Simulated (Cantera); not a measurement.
## Premixed flame

A freely propagating, adiabatic, planar premixed flame of C₂H₆ : O₂ : N₂ = 1 : 3.54 : 17 (molar parts), equivalence ratio 0.99, unburnt at 598 K and 680000 Pa; mixture-averaged transport, grid criteria slope 0.08 and curve 0.16, no radiation.

Detailed kinetics in Cantera: GRI-Mech 3.0 (53 species, 325 reactions). Burning velocities carry a grid error of a few per cent, more on coarse grids.

```json
[
 {"z (mm)": "-0.261", "T (K)": "599", "u (m/s)": "0.548", "x C₂H₆": "0.0464", "x O₂": "0.164", "x CO₂": "2.22e-6", "x H₂O₂": "3.82e-7", "x C₂H₂": "9.74e-8", "x NO": "<1e-8"},
 {"z (mm)": "-0.174", "T (K)": "603", "u (m/s)": "0.553", "x C₂H₆": "0.0463", "x O₂": "0.164", "x CO₂": "2.42e-5", "x H₂O₂": "3.06e-6", "x C₂H₂": "9.92e-7", "x NO": "<1e-8"},
 {"z (mm)": "-0.131", "T (K)": "616", "u (m/s)": "0.566", "x C₂H₆": "0.0460", "x O₂": "0.162", "x CO₂": "0.000116", "x H₂O₂": "1.17e-5", "x C₂H₂": "4.53e-6", "x NO": "1.71e-8"},
 {"z (mm)": "-0.0871", "T (K)": "683", "u (m/s)": "0.631", "x C₂H₆": "0.0445", "x O₂": "0.156", "x CO₂": "0.000815", "x H₂O₂": "5.63e-5", "x C₂H₂": "2.95e-5", "x NO": "1.21e-7"},
 {"z (mm)": "-0.0436", "T (K)": "1017", "u (m/s)": "0.957", "x C₂H₆": "0.0320", "x O₂": "0.124", "x CO₂": "0.00678", "x H₂O₂": "0.000238", "x C₂H₂": "0.000223", "x NO": "1.89e-6"},
 {"z (mm)": "-0.0218", "T (K)": "1379", "u (m/s)": "1.32", "x C₂H₆": "0.0138", "x O₂": "0.0871", "x CO₂": "0.0163", "x H₂O₂": "0.000138", "x C₂H₂": "0.000521", "x NO": "6.68e-6"},
 {"z (mm)": "0", "T (K)": "1757", "u (m/s)": "1.69", "x C₂H₆": "0.000701", "x O₂": "0.0463", "x CO₂": "0.0324", "x H₂O₂": "3.03e-6", "x C₂H₂": "0.000761", "x NO": "1.41e-5"},
 {"z (mm)": "0.0218", "T (K)": "1934", "u (m/s)": "1.86", "x C₂H₆": "7.20e-7", "x O₂": "0.0249", "x CO₂": "0.0496", "x H₂O₂": "9.07e-7", "x C₂H₂": "9.26e-5", "x NO": "2.37e-5"},
 {"z (mm)": "0.0436", "T (K)": "2009", "u (m/s)": "1.92", "x C₂H₆": "<1e-8", "x O₂": "0.0175", "x CO₂": "0.0608", "x H₂O₂": "6.98e-7", "x C₂H₂": "2.35e-6", "x NO": "3.04e-5"},
 {"z (mm)": "0.0871", "T (K)": "2090", "u (m/s)": "1.99", "x C₂H₆": "<1e-8", "x O₂": "0.0125", "x CO₂": "0.0704", "x H₂O₂": "4.89e-7", "x C₂H₂": "<1e-8", "x NO": "3.75e-5"},
 {"z (mm)": "0.174", "T (K)": "2161", "u (m/s)": "2.05", "x C₂H₆": "<1e-8", "x O₂": "0.00903", "x CO₂": "0.0763", "x H₂O₂": "3.14e-7", "x C₂H₂": "<1e-8", "x NO": "4.53e-5"},
 {"z (mm)": "0.348", "T (K)": "2211", "u (m/s)": "2.09", "x C₂H₆": "<1e-8", "x O₂": "0.00653", "x CO₂": "0.0804", "x H₂O₂": "1.96e-7", "x C₂H₂": "<1e-8", "x NO": "5.42e-5"},
 {"z (mm)": "0.697", "T (K)": "2241", "u (m/s)": "2.11", "x C₂H₆": "<1e-8", "x O₂": "0.00492", "x CO₂": "0.0831", "x H₂O₂": "1.30e-7", "x C₂H₂": "<1e-8", "x NO": "6.49e-5"}
]
```
x: mole fraction of selected species; z is measured from the peak of heat release.

```
Item                         Result
------------------------  ---------
laminar burning velocity  54.7 cm/s
thermal thickness         0.0871 mm
peak x(H₂O₂)               0.000252
peak x(C₂H₂)               0.000805
grid points                     146
```
